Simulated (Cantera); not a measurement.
An adiabatic, constant-volume homogeneous reactor starts with C2H4 : O2 : N2 = 1 : 5.66 : 48.1 (molar parts), equivalence ratio 0.53, at 1523 K and 3750 Torr. Integrator tolerance rtol = 1e-08.

Cantera simulation using GRI-Mech 3.0 (53 species, 325 reactions); the numbers are that mechanism's predictions, not measurements. GRI-Mech 3.0 was tuned for natural gas; its chemistry of ethylene as a main component is partial and can be far from experiment.

Question: What does this change do: initial temperature 1523 to 1175 K?

Answer: 
```
quantity                                                            before                                      after
---------------------------------  ---------------------------------------  -----------------------------------------
time of steepest temperature rise                                  14.7 µs                                    1.95 ms
temperature at 8.00 s                                               2312 K                                     2018 K
equilibrium temperature                                             2312 K                                     2018 K
x(C2H4) at 8.00 s                    <1e-12 (gas-phase equilibrium <1e-12)      <1e-12 (gas-phase equilibrium <1e-12)
x(O2) at 8.00 s                      0.0444 (gas-phase equilibrium 0.0444)      0.0464 (gas-phase equilibrium 0.0464)
x(OH) at 8.00 s                    0.00187 (gas-phase equilibrium 0.00187)  0.000539 (gas-phase equilibrium 0.000539)
x(C2H) at 8.00 s                     <1e-12 (gas-phase equilibrium <1e-12)      <1e-12 (gas-phase equilibrium <1e-12)
x(N2O) at 8.00 s                   1.26e-6 (gas-phase equilibrium 1.26e-6)    6.95e-7 (gas-phase equilibrium 6.95e-7)
```

Question: What does this change do: initial temperature 1523 to 1100 K?

Answer: 
| quantity | before | after |
|---|---|---|
| time of steepest temperature rise | 14.7 µs | 17.3 ms |
| temperature at 8.00 s | 2312 K | 1953 K |
| equilibrium temperature | 2312 K | 1953 K |
| x(C2H4) at 8.00 s | <1e-12 (gas-phase equilibrium <1e-12) | <1e-12 (gas-phase equilibrium <1e-12) |
| x(O2) at 8.00 s | 0.0444 (gas-phase equilibrium 0.0444) | 0.0468 (gas-phase equilibrium 0.0468) |
| x(OH) at 8.00 s | 0.00187 (gas-phase equilibrium 0.00187) | 0.000389 (gas-phase equilibrium 0.000389) |
| x(C2H) at 8.00 s | <1e-12 (gas-phase equilibrium <1e-12) | <1e-12 (gas-phase equilibrium <1e-12) |
| x(N2O) at 8.00 s | 1.26e-6 (gas-phase equilibrium 1.26e-6) | 5.95e-7 (gas-phase equilibrium 5.95e-7) |
